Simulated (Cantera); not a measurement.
An adiabatic, constant-pressure homogeneous reactor starts with 13.9 % C2H4, 18.1 % O2, 68.1 % N2, equivalence ratio 2.3, at 1098 K and 750 Torr.

Computed with Cantera and GRI-Mech 3.0 (53 species, 325 reactions). GRI-Mech 3.0 was tuned for natural gas; its chemistry of ethylene as a main component is partial and can be far from experiment.

One state of this run: T (K) = 2357; x C2H4 = <1e-12; x O2 = 8.91e-7; x NO = 4.20e-5; x C2H6 = <1e-12; x H = 0.00530; x O = 6.51e-6; x CH2CO = <1e-12. x: mole fraction; the columns are a selection and need not sum to one.

Question: Which value of t (s) does it belong to?
(A) 0.00122
(B) 0.0623
(C) 0.0129
(D) 0.000558

Answer: B, 0.0623
